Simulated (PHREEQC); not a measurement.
PHREEQC input (ion-association model, wateq4f.dat):

```
SOLUTION 1
  temp 11
  units mmol/kgw
  pH 7 charge
  S(6) 9.8
  Cu(2) 9.7
  Na 0.2
END
```

Output (species under 1e-10 mol/kgw left out):

```
Initial solution 1.

-----------------------------Solution composition------------------------------

	Elements           Molality       Moles

	Cu(2)             9.700e-03   9.700e-03
	Na                2.000e-04   2.000e-04
	S(6)              9.800e-03   9.800e-03

----------------------------Description of solution----------------------------

                                       pH  =   5.034      Charge balance
                                       pe  =   4.000
                        Activity of water  =   1.000
                 Ionic strength (mol/kgw)  =   2.812e-02
                       Mass of water (kg)  =   1.000e+00
                 Total alkalinity (eq/kg)  =   4.479e-13
                       Temperature (°C)  =  11.00
                  Electrical balance (eq)  =   6.817e-13
 Percent error, 100*(Cat-|An|)/(Cat+|An|)  =   0.00
                               Iterations  =  10
                                  Total H  = 1.110125e+02
                                  Total O  = 5.554543e+01

----------------------------Distribution of species----------------------------

                                               Log       Log       Log    mole V
   Species          Molality    Activity  Molality  Activity     Gamma  cm³/mol

   H+              1.051e-05   9.239e-06    -4.978    -5.034    -0.056      0.00
   OH-             4.064e-10   3.458e-10    -9.391    -9.461    -0.070     (0)
   H2O             5.551e+01   9.997e-01     1.744    -0.000     0.000     18.02
Cu(2)         9.700e-03
   Cu+2            6.947e-03   3.891e-03    -2.158    -2.410    -0.252     (0)
   CuSO4           2.740e-03   2.758e-03    -2.562    -2.559     0.003     (0)
   CuOH+           4.930e-06   4.210e-06    -5.307    -5.376    -0.069     (0)
   Cu2(OH)2+2      3.356e-06   1.804e-06    -5.474    -5.744    -0.270     (0)
   Cu(OH)2         9.457e-07   9.518e-07    -6.024    -6.021     0.003     (0)
Na            2.000e-04
   Na+             1.966e-04   1.687e-04    -3.706    -3.773    -0.066     (0)
   NaSO4-          3.434e-06   2.960e-06    -5.464    -5.529    -0.065     (0)
S(6)          9.800e-03
   SO4-2           7.053e-03   3.843e-03    -2.152    -2.415    -0.264     (0)
   CuSO4           2.740e-03   2.758e-03    -2.562    -2.559     0.003     (0)
   NaSO4-          3.434e-06   2.960e-06    -5.464    -5.529    -0.065     (0)
   HSO4-           3.024e-06   2.591e-06    -5.519    -5.587    -0.067     (0)

------------------------------Saturation indices-------------------------------

  Phase               SI** log IAP   log K(284 K,   1 atm)

  Antlerite         2.20     10.49    8.29  Cu3(OH)4SO4
  Brochantite       2.81     18.15   15.34  Cu4(OH)6SO4
  Chalcanthite     -2.13     -4.83   -2.69  CuSO4:5H2O
  Cu(OH)2          -1.53      7.66    9.19  Cu(OH)2
  CuOCuSO4         -9.98      2.83   12.81  CuO:CuSO4
  CuSO4            -8.49     -4.83    3.67  CuSO4
  H2(g)           -18.07    -21.16   -3.09  H2
  H2O(g)           -1.89     -0.00    1.89  H2O
  Langite          -0.07     18.15   18.22  Cu4(OH)6SO4:H2O
  Mirabilite       -8.16     -9.96   -1.80  Na2SO4:10H2O
  O2(g)           -52.03    -54.81   -2.78  O2
  Tenorite         -0.51      7.66    8.17  CuO
  Thenardite       -9.80     -9.96   -0.16  Na2SO4

**For a gas, SI = log10(fugacity). Fugacity = pressure * phi / 1 atm.
  For ideal gases, phi = 1.
```

Precipitation was switched off in this run. Complexes and solids missing from the database can't appear. Constants without temperature data keep their 25 °C values here. Rows of some solids may be left out of the saturation table. The pe isn't typed and stays at its default of 4, so the indices of metals, sulfur and redox gases mean little. Solids whose constants lack an enthalpy keep their 25 °C log K in the table.
